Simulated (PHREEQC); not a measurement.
PHREEQC input (ion-association model, wateq4f.dat):

```
SOLUTION 1
  temp 25
  units mol/kgw
  pH 7 charge
  F 0.48
  Cs 0.29
END
```

Output (species under 1e-12 mol/kgw left out):

```
Initial solution 1.

-----------------------------Solution composition------------------------------

	Elements           Molality       Moles

	Cs                2.900e-01   2.900e-01
	F                 4.800e-01   4.800e-01

----------------------------Description of solution----------------------------

                                       pH  =   3.409      Charge balance
                                       pe  =   4.000
                        Activity of water  =   0.988
                 Ionic strength (mol/kgw)  =   2.905e-01
                       Mass of water (kg)  =   1.000e+00
                 Total alkalinity (eq/kg)  =  -1.900e-01
                       Temperature (°C)  =  25.00
                  Electrical balance (eq)  =  -1.967e-10
 Percent error, 100*(Cat-|An|)/(Cat+|An|)  =  -0.00
                               Iterations  =   8
                                  Total H  = 1.112024e+02
                                  Total O  = 5.550622e+01

----------------------------Distribution of species----------------------------

                                               Log       Log       Log    mole V
   Species          Molality    Activity  Molality  Activity     Gamma  cm³/mol

   H+              4.981e-04   3.903e-04    -3.303    -3.409    -0.106      0.00
   OH-             3.748e-11   2.535e-11   -10.426   -10.596    -0.170     (0)
   H2O             5.551e+01   9.884e-01     1.744    -0.005     0.000     18.07
Cs            2.900e-01
   Cs+             2.900e-01   2.129e-01    -0.538    -0.672    -0.134     (0)
F             4.800e-01
   F-              2.182e-01   1.476e-01    -0.661    -0.831    -0.170     (0)
   HF              8.080e-02   8.639e-02    -1.093    -1.064     0.029     (0)
   HF2-            7.232e-02   4.893e-02    -1.141    -1.310    -0.170     (0)
   H2F2            1.819e-02   1.945e-02    -1.740    -1.711     0.029     (0)

------------------------------Saturation indices-------------------------------

  Phase               SI** log IAP   log K(298 K,   1 atm)

  H2(g)           -14.82    -17.97   -3.15  H2
  H2O(g)           -1.52     -0.01    1.51  H2O
  O2(g)           -53.56    -56.46   -2.89  O2

**For a gas, SI = log10(fugacity). Fugacity = pressure * phi / 1 atm.
  For ideal gases, phi = 1.
```

Precipitation was switched off in this run. wateq4f.dat counts part of the HF as a dimer, H2F2, which phreeqc.dat doesn't know; its constant is uncertain. Rows of some solids may be left out of the saturation table. The pe isn't typed and stays at its default of 4, so the indices of metals, sulfur and redox gases mean little.
